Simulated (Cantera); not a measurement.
A closed system holds: 1 mol Si2H6, a varied amount of N2O, 52 mol N2, at 10.0 mbar.

Cantera equilibrium calculation (NASA polynomials, part measured and part estimated; ideal gas, pure solids and liquids). Candidate condensed phases: H2O, Si, SiO2, Si2N2O, Si3N4; 35 gas species. The feed counts by its element totals alone. Mutual solubility and eutectic melting of coexisting phases are not modelled. The tables hold silica as quartz up to 1696 K and as liquid above; real silica turns to tridymite and cristobalite and melts near 1996 K. The numbers say what is thermodynamically allowed, not how fast it happens.

Q: What condenses at these points (T in K, n(N2O) in mol): (2123, 1.5); (2123, 15); (523, 2.7); (1923, 1.5); (1123, 27); (1523, 27); (1723, 1.5); (1323, 8.5)?

A: 
| T (K) | n(N2O) in mol | condensed phases | Si condensed (%) |
|---|---|---|---|
| 2123 | 1.5 | gas only | 0.0 |
| 2123 | 15 | SiO2 | 94.2 |
| 523 | 2.7 | SiO2 + Si2N2O | 100.0 |
| 1923 | 1.5 | Si | 19.3 |
| 1123 | 27 | SiO2 | 100.0 |
| 1523 | 27 | SiO2 | 100.0 |
| 1723 | 1.5 | Si2N2O | 49.9 |
| 1323 | 8.5 | SiO2 | 100.0 |
